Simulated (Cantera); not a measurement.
Adiabatic ignition

An adiabatic, constant-volume homogeneous reactor starts with C2H4 : O2 : N2 = 1 : 2 : 15.4 (molar parts), equivalence ratio 1.5, at 1650 K and 180000 Pa.

Model: GRI-Mech 3.0 (53 species, 325 reactions), integrated in Cantera. GRI-Mech 3.0 was tuned for natural gas; its chemistry of ethylene as a main component is partial and can be far from experiment.

```tsv
t (s)	T (K)	P (bar)	x C2H4	x O2	x HCN	x CO	x HO2
3.00e-6	1650	1.80	0.0543	0.109	<1e-12	1.12e-6	8.28e-7
9.98e-6	1660	1.82	0.0501	0.105	1.67e-9	0.00168	0.000596
3.32e-5	2705	3.17	<1e-12	0.00289	1.97e-9	0.0776	1.33e-6
0.000111	2820	3.28	<1e-12	0.00150	1.05e-8	0.0770	8.56e-7
0.000368	2846	3.31	<1e-12	0.00108	2.66e-8	0.0770	6.60e-7
0.00122	2841	3.30	<1e-12	0.00101	3.46e-8	0.0772	6.23e-7
0.00408	2840	3.30	<1e-12	0.00101	3.52e-8	0.0772	6.21e-7
0.0136	2840	3.30	<1e-12	0.00101	3.52e-8	0.0772	6.21e-7
0.0451	2840	3.30	<1e-12	0.00101	3.52e-8	0.0772	6.21e-7
0.150	2840	3.30	<1e-12	0.00101	3.52e-8	0.0772	6.21e-7
0.500	2840	3.30	<1e-12	0.00101	3.52e-8	0.0772	6.21e-7
```
x: mole fraction; the columns are a selection and need not sum to one.

```
Item                                                                Result
---------------------------------  ---------------------------------------
time of steepest temperature rise                                  15.4 µs
temperature at 0.500 s                                              2840 K
equilibrium temperature                                             2840 K
x(C2H4) at 0.500 s                   <1e-12 (gas-phase equilibrium <1e-12)
x(O2) at 0.500 s                   0.00101 (gas-phase equilibrium 0.00101)
x(HCN) at 0.500 s                  3.52e-8 (gas-phase equilibrium 3.52e-8)
```
